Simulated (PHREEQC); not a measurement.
PHREEQC input (ion-association model, phreeqc.dat):

```
SOLUTION 1
  temp 25
  units mol/kgw
  pH 7 charge
  N(5) 0.00473
  S(6) 0.00058
  Cu(2) 0.00058
  Cl 0.158
  Mg 0.079
END
```

Output (species under 1e-10 mol/kgw left out):

```
Initial solution 1.

-----------------------------Solution composition------------------------------

	Elements           Molality       Moles

	Cl                1.580e-01   1.580e-01
	Cu(2)             5.800e-04   5.800e-04
	Mg                7.900e-02   7.900e-02
	N(5)              4.730e-03   4.730e-03
	S(6)              5.800e-04   5.800e-04

----------------------------Description of solution----------------------------

                                       pH  =   2.430      Charge balance
                                       pe  =   4.000
    Specific Conductance (µS/cm,  25°C)  = 15900
                        Density (g/cm³)  =   1.00352
                               Volume (L)  =   1.00438
                        Activity of water  =   0.996
                 Ionic strength (mol/kgw)  =   2.425e-01
                       Mass of water (kg)  =   1.000e+00
                 Total alkalinity (eq/kg)  =  -4.730e-03
                       Temperature (°C)  =  25.00
                  Electrical balance (eq)  =   1.931e-11
 Percent error, 100*(Cat-|An|)/(Cat+|An|)  =   0.00
                               Iterations  =   8
                                  Total H  = 1.110172e+02
                                  Total O  = 5.552273e+01

----------------------------Distribution of species----------------------------

                                               Log       Log       Log    mole V
   Species          Molality    Activity  Molality  Activity     Gamma  cm³/mol

   H+              4.701e-03   3.715e-03    -2.328    -2.430    -0.102      0.00
   H2O             5.551e+01   9.958e-01     1.744    -0.002     0.000     18.07
Cl            1.580e-01
   Cl-             1.579e-01   1.107e-01    -0.802    -0.956    -0.154     18.50
   CuCl+           6.663e-05   4.690e-05    -4.176    -4.329    -0.152      1.21
   CuCl2           2.638e-06   2.790e-06    -5.579    -5.554     0.024     31.02
   CuCl3-          1.557e-09   1.096e-09    -8.808    -8.960    -0.152     (0)
Cu(2)         5.800e-04
   Cu+2            5.090e-04   1.573e-04    -3.293    -3.803    -0.510    -25.70
   CuCl+           6.663e-05   4.690e-05    -4.176    -4.329    -0.152      1.21
   CuCl2           2.638e-06   2.790e-06    -5.579    -5.554     0.024     31.02
   CuSO4           1.775e-06   1.877e-06    -5.751    -5.726     0.024     13.09
   CuCl3-          1.557e-09   1.096e-09    -8.808    -8.960    -0.152     (0)
   CuOH+           5.992e-10   4.218e-10    -9.222    -9.375    -0.152     (0)
Mg            7.900e-02
   Mg+2            7.866e-02   2.586e-02    -1.104    -1.587    -0.483    -20.85
   MgSO4           3.350e-04   3.542e-04    -3.475    -3.451     0.024      5.84
N(5)          4.730e-03
   NO3-            4.730e-03   3.205e-03    -2.325    -2.494    -0.169     29.95
S(6)          5.800e-04
   MgSO4           3.350e-04   3.542e-04    -3.475    -3.451     0.024      5.84
   SO4-2           2.147e-04   5.843e-05    -3.668    -4.233    -0.565     16.25
   HSO4-           2.855e-05   2.111e-05    -4.544    -4.676    -0.131     40.69
   CuSO4           1.775e-06   1.877e-06    -5.751    -5.726     0.024     13.09

------------------------------Saturation indices-------------------------------

  Phase               SI** log IAP   log K(298 K,   1 atm)

  H2(g)           -12.91    -16.01   -3.10  H2
  H2O(g)           -1.50     -0.00    1.50  H2O
  O2(g)           -57.47    -60.36   -2.89  O2

**For a gas, SI = log10(fugacity). Fugacity = pressure * phi / 1 atm.
  For ideal gases, phi = 1.
```

Precipitation was switched off in this run. Rows of some solids may be left out of the saturation table. The pe isn't typed and stays at its default of 4, so the indices of metals, sulfur and redox gases mean little.
